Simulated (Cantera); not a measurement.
**Reactions in the system Hg-N-O**

Cantera with NASA thermochemical tables; ideal gases at 1 bar, condensed phases pure. Values are per mole of reaction as written; species without (g) are pure solids or liquids, kept so even where they would boil at 1 bar.

Hg + O(g) = HgO

```csv
T (K),ΔH° (kJ),ΔS° (J/K),ΔG° (kJ),log10 K
300,-340.0,-166.8,-289.9,50.48
525,-340.0,-167.3,-252.2,25.09
575,-339.8,-166.9,-243.9,22.15
625,-339.5,-166.4,-235.5,19.68
675,-339.2,-165.8,-227.2,17.58
725,-338.8,-165.3,-219.0,15.77
775,-338.4,-164.7,-210.7,14.20
```

2 N(g) + HgO = N₂O(g) + Hg

| T (K) | ΔH° (kJ) | ΔS° (J/K) | ΔG° (kJ) | log10 K |
|---|---|---|---|---|
| 300 | -773.0 | -81.0 | -748.7 | 130.36 |
| 525 | -777.4 | -92.0 | -729.2 | 72.55 |
| 575 | -778.5 | -93.8 | -724.5 | 65.82 |
| 625 | -779.5 | -95.5 | -719.8 | 60.15 |
| 675 | -780.5 | -97.0 | -715.0 | 55.33 |
| 725 | -781.4 | -98.4 | -710.1 | 51.16 |
| 775 | -782.4 | -99.7 | -705.1 | 47.52 |
